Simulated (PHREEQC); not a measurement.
PHREEQC input (ion-association model, phreeqc.dat):

```
SOLUTION 1
  temp 10
  units mmol/kgw
  pH 2.8
  pe 9.6
  Na 11.9
  K 5.52
  Ca 7.64
  Mg 4.47
  Cl 12
  S(6) 16.3
  Li 1.11
END
```

Output:

```
Initial solution 1.

-----------------------------Solution composition------------------------------

	Elements           Molality       Moles

	Ca                7.640e-03   7.640e-03
	Cl                1.200e-02   1.200e-02
	K                 5.520e-03   5.520e-03
	Li                1.110e-03   1.110e-03
	Mg                4.470e-03   4.470e-03
	Na                1.190e-02   1.190e-02
	S(6)              1.630e-02   1.630e-02

----------------------------Description of solution----------------------------

                                       pH  =   2.800
                                       pe  =   9.600
    Specific Conductance (µS/cm,  10°C)  = 3028
                        Density (g/cm³)  =   1.00233
                               Volume (L)  =   1.00057
                        Activity of water  =   0.999
                 Ionic strength (mol/kgw)  =   5.750e-02
                       Mass of water (kg)  =   1.000e+00
                 Total alkalinity (eq/kg)  =  -2.620e-03
                       Temperature (°C)  =  10.00
                  Electrical balance (eq)  =   7.702e-04
 Percent error, 100*(Cat-|An|)/(Cat+|An|)  =   1.04
                               Iterations  =   4
                                  Total H  = 1.110151e+02
                                  Total O  = 5.557142e+01

----------------------------Distribution of species----------------------------

                                               Log       Log       Log    mole V
   Species          Molality    Activity  Molality  Activity     Gamma  cm³/mol

   H+              1.862e-03   1.585e-03    -2.730    -2.800    -0.070      0.00
   OH-             2.301e-12   1.854e-12   -11.638   -11.732    -0.094     -4.78
   H2O             5.551e+01   9.990e-01     1.744    -0.000     0.000     18.02
Ca            7.640e-03
   Ca+2            5.509e-03   2.554e-03    -2.259    -2.593    -0.334    -17.96
   CaSO4           2.108e-03   2.136e-03    -2.676    -2.670     0.006      6.79
   CaHSO4+         2.258e-05   1.845e-05    -4.646    -4.734    -0.088     (0)
   CaOH+           3.270e-13   2.672e-13   -12.485   -12.573    -0.088     (0)
Cl            1.200e-02
   Cl-             1.200e-02   9.709e-03    -1.921    -2.013    -0.092     17.54
H(0)          2.592e-28
   H2              1.296e-28   1.313e-28   -27.887   -27.882     0.006     28.63
K             5.520e-03
   K+              5.371e-03   4.337e-03    -2.270    -2.363    -0.093      8.55
   KSO4-           1.486e-04   1.225e-04    -3.828    -3.912    -0.084     33.70
Li            1.110e-03
   Li+             1.085e-03   8.996e-04    -2.965    -3.046    -0.081     -0.76
   LiSO4-          2.533e-05   2.079e-05    -4.596    -4.682    -0.086     (0)
Mg            4.470e-03
   Mg+2            3.220e-03   1.533e-03    -2.492    -2.815    -0.322    -20.77
   MgSO4           1.250e-03   1.266e-03    -2.903    -2.897     0.006      5.12
   MgOH+           1.011e-12   8.426e-13   -11.995   -12.074    -0.079     (0)
Na            1.190e-02
   Na+             1.162e-02   9.539e-03    -1.935    -2.021    -0.086     -2.17
   NaSO4-          2.778e-04   2.290e-04    -3.556    -3.640    -0.084     15.70
   NaOH            1.745e-24   1.769e-24   -23.758   -23.752     0.006     (0)
O(0)          0.000e+00
   O2              0.000e+00   0.000e+00   -41.721   -41.715     0.006     28.95
S(6)          1.630e-02
   SO4-2           1.173e-02   5.294e-03    -1.931    -2.276    -0.346     12.42
   CaSO4           2.108e-03   2.136e-03    -2.676    -2.670     0.006      6.79
   MgSO4           1.250e-03   1.266e-03    -2.903    -2.897     0.006      5.12
   HSO4-           7.353e-04   6.008e-04    -3.134    -3.221    -0.088     39.06
   NaSO4-          2.778e-04   2.290e-04    -3.556    -3.640    -0.084     15.70
   KSO4-           1.486e-04   1.225e-04    -3.828    -3.912    -0.084     33.70
   LiSO4-          2.533e-05   2.079e-05    -4.596    -4.682    -0.086     (0)
   CaHSO4+         2.258e-05   1.845e-05    -4.646    -4.734    -0.088     (0)

------------------------------Saturation indices-------------------------------

  Phase               SI** log IAP   log K(283 K,   1 atm)

  Gypsum           -0.28     -4.87   -4.59  CaSO4:2H2O
  H2(g)           -24.83    -27.88   -3.05  H2
  H2O(g)           -1.91     -0.00    1.91  H2O
  Halite           -5.59     -4.03    1.56  NaCl
  O2(g)           -38.95    -41.71   -2.77  O2
  Sylvite          -5.20     -4.38    0.82  KCl

**For a gas, SI = log10(fugacity). Fugacity = pressure * phi / 1 atm.
  For ideal gases, phi = 1.
```

Precipitation was switched off in this run. At this temperature some constants are extrapolated from 25 °C, and those without enthalpy data are left unchanged. Rows of some solids may be left out of the saturation table. Solids whose constants lack an enthalpy keep their 25 °C log K in the table.
